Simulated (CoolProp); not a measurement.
A single-stage vapour-compression cycle with the fluid: evaporating at 286.15 K (dew point), condensing at 340.15 K (bubble point), superheat 8 K, subcooling 8 K, compressor efficiency 0.65, no pressure losses. The same conditions are run with several fluids, on thermodynamics alone (safety and materials aside).

Values from CoolProp's reference Helmholtz-energy equation of state of each fluid (carbonyl sulfide: Lemmon 2006; R1132(E): Akasaka 2024; 1-butene: Lemmon 2005; R1234ze(E): Thol 2016; R407C: Lemmon 2003; isobutene: Lemmon 2005). Blends and air are pseudo-pure fits.

```csv
fluid,cooling COP,pressure ratio,discharge temperature (K),refrigerating effect (kJ/kg),volumetric capacity (kJ/m³)
carbonyl sulfide,2.67,3.41,411.2,199,5220
R1132(E),[?],3.61,382.1,151,[?]
1-butene,[?],4.42,362.9,276,1370
R1234ze(E),2.64,4.41,357.7,[?],2050
R407C,2.24,4.53,[?],131,[?]
isobutene,2.84,4.41,360.4,[?],1390
```

Question: What belongs in the gaps?

Answer: 
- R1132(E), cooling COP: 2.32
- R1132(E), volumetric capacity (kJ/m³): 5670
- 1-butene, cooling COP: 2.86
- R1234ze(E), refrigerating effect (kJ/kg): 117
- R407C, discharge temperature (K): 381.9
- R407C, volumetric capacity (kJ/m³): 3770
- isobutene, refrigerating effect (kJ/kg): 272
